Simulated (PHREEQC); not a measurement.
PHREEQC input (ion-association model, wateq4f.dat):

```
SOLUTION 1
  temp 70
  units mol/kgw
  pH 7 charge
  B 0.13
  F 5.3e-05
  Na 5.3e-05
  Cl 0.00074
  Li 0.00074
END
```

Output (species under 1e-08 mol/kgw left out):

```
Initial solution 1.

-----------------------------Solution composition------------------------------

	Elements           Molality       Moles

	B                 1.300e-01   1.300e-01
	Cl                7.400e-04   7.400e-04
	F                 5.300e-05   5.300e-05
	Li                7.400e-04   7.400e-04
	Na                5.300e-05   5.300e-05

----------------------------Description of solution----------------------------

                                       pH  =   4.942      Charge balance
                                       pe  =   4.000
                        Activity of water  =   0.998
                 Ionic strength (mol/kgw)  =   8.048e-04
                       Mass of water (kg)  =   1.000e+00
                 Total alkalinity (eq/kg)  =  -4.056e-18
                       Temperature (°C)  =  70.00
                  Electrical balance (eq)  =   6.194e-18
 Percent error, 100*(Cat-|An|)/(Cat+|An|)  =   0.00
                               Iterations  =   8
                                  Total H  = 1.114024e+02
                                  Total O  = 5.589622e+01

----------------------------Distribution of species----------------------------

                                               Log       Log       Log    mole V
   Species          Molality    Activity  Molality  Activity     Gamma  cm³/mol

   H+              1.181e-05   1.142e-05    -4.928    -4.942    -0.015      0.00
   OH-             1.395e-08   1.347e-08    -7.855    -7.871    -0.015     (0)
   H2O             5.551e+01   9.978e-01     1.744    -0.001     0.000     18.43
B             1.300e-01
   H3BO3           1.300e-01   1.300e-01    -0.886    -0.886     0.000     (0)
   H2BO3-          1.386e-05   1.337e-05    -4.858    -4.874    -0.015     (0)
   BF(OH)3-        3.670e-06   3.542e-06    -5.435    -5.451    -0.015     (0)
   BF2(OH)2-       1.943e-07   1.875e-07    -6.712    -6.727    -0.015     (0)
Cl            7.400e-04
   Cl-             7.400e-04   7.144e-04    -3.131    -3.146    -0.015     (0)
F             5.300e-05
   F-              4.707e-05   4.544e-05    -4.327    -4.343    -0.015     (0)
   BF(OH)3-        3.670e-06   3.542e-06    -5.435    -5.451    -0.015     (0)
   HF              1.868e-06   1.868e-06    -5.729    -5.729     0.000     (0)
   BF2(OH)2-       1.943e-07   1.875e-07    -6.712    -6.727    -0.015     (0)
Li            7.400e-04
   Li+             7.400e-04   7.149e-04    -3.131    -3.146    -0.015     (0)
Na            5.300e-05
   Na+             5.300e-05   5.118e-05    -4.276    -4.291    -0.015     (0)

------------------------------Saturation indices-------------------------------

  Phase               SI** log IAP   log K(343 K,   1 atm)

  H2(g)           -17.88    -21.20   -3.32  H2
  H2O(g)           -0.50     -0.00    0.50  H2O
  Halite           -9.11     -7.44    1.67  NaCl
  O2(g)           -34.27    -37.36   -3.09  O2

**For a gas, SI = log10(fugacity). Fugacity = pressure * phi / 1 atm.
  For ideal gases, phi = 1.
```

This is a speciation only: nothing precipitates in the calculation. Constants without temperature data keep their 25 °C values here. Real BF4- forms and hydrolyses slowly; the run takes it at equilibrium. Rows of some solids may be left out of the saturation table. The pe isn't typed and stays at its default of 4, so the indices of metals, sulfur and redox gases mean little. Solids whose constants lack an enthalpy keep their 25 °C log K in the table.
